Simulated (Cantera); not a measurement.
A Cantera script and its output.

```python
import numpy as np
import cantera as ct

gas = ct.Solution("gri30.yaml")
gas.TPX = 523, 370000, {'C2H4': 1, 'O2': 3.26, 'N2': 12.3}
flame = ct.FreeFlame(gas, width=0.016)
flame.set_refine_criteria(ratio=3, slope=0.08, curve=0.16)
flame.transport_model = "mixture-averaged"
flame.solve(loglevel=0, auto=True)
z, T = flame.grid, flame.T
thick = (T[-1] - T[0]) / np.gradient(T, z).max()
show = ['C2H4', 'O2', 'CH2CO', 'NO2', 'HCO', 'CH4']
print(f"laminar burning velocity  {flame.velocity[0] * 100:.3f} cm/s")
print(f"burnt temperature         {T[-1]:.1f} K")
print(f"thermal thickness         {thick * 1e3:.4f} mm")
print(f"grid points               {len(z)}")
z0 = z[flame.heat_release_rate.argmax()]
print(f"{'z/mm':>9s}{'T/K':>9s}{'u/(m/s)':>9s}" + "".join(f"{s:>11s}" for s in show))
rows = []
for k in (-3, -2, -1.5, -1, -0.5, -0.25, 0, 0.25, 0.5, 1, 2, 4, 8):
    zz = z0 + k * thick
    rows.append([k * thick, np.interp(zz, z, T), np.interp(zz, z, flame.velocity),
                 *(np.interp(zz, z, flame.X[gas.species_index(s)]) for s in show)])
    print(f"{rows[-1][0] * 1e3:9.3f}{rows[-1][1]:9.1f}{rows[-1][2]:9.3f}" + "".join(f"{x:11.3e}" for x in rows[-1][3:]))
```

Result:

```
laminar burning velocity  149.915 cm/s
burnt temperature         2468.5 K
thermal thickness         0.0766 mm
grid points               151
     z/mm      T/K  u/(m/s)       C2H4         O2      CH2CO        NO2        HCO        CH4
   -0.230    523.0    1.500  6.037e-02  1.968e-01  2.322e-09  1.272e-11  8.444e-15  6.795e-08
   -0.153    523.4    1.502  6.033e-02  1.967e-01  5.838e-08  2.348e-10  1.754e-12  8.658e-07
   -0.115    526.0    1.511  6.024e-02  1.963e-01  7.479e-07  2.182e-09  5.909e-11  5.873e-06
   -0.077    543.4    1.565  5.978e-02  1.946e-01  8.795e-06  1.798e-08  1.730e-09  3.768e-05
   -0.038    784.6    2.288  5.175e-02  1.746e-01  3.743e-04  1.839e-07  1.421e-06  4.623e-04
   -0.019   1208.4    3.577  3.212e-02  1.370e-01  1.939e-03  1.046e-07  4.096e-05  1.181e-03
    0.000   1642.8    4.935  9.322e-03  9.252e-02  2.770e-03  2.328e-08  1.048e-04  1.073e-03
    0.019   1880.2    5.674  9.172e-04  6.328e-02  9.286e-04  9.157e-09  4.799e-05  3.042e-04
    0.038   1971.5    5.932  3.522e-05  4.941e-02  1.235e-04  1.091e-08  7.014e-06  3.701e-05
    0.077   2062.6    6.155  3.337e-08  3.922e-02  1.053e-06  1.562e-08  2.574e-07  2.691e-07
    0.153   2169.8    6.417  2.376e-12  3.292e-02  9.319e-10  2.277e-08  1.137e-07  1.392e-10
    0.306   2279.3    6.692  3.894e-19  2.846e-02  7.409e-15  3.747e-08  4.848e-08  1.123e-15
    0.613   2368.9    6.912  7.213e-25  2.484e-02  4.130e-18  6.341e-08  1.853e-08  1.351e-16
```

Computed with Cantera and GRI-Mech 3.0 (53 species, 325 reactions). GRI-Mech 3.0 was tuned for natural gas; its chemistry of ethylene as a main component is partial and can be far from experiment. Burning velocities carry a grid error of a few per cent, more on coarse grids.
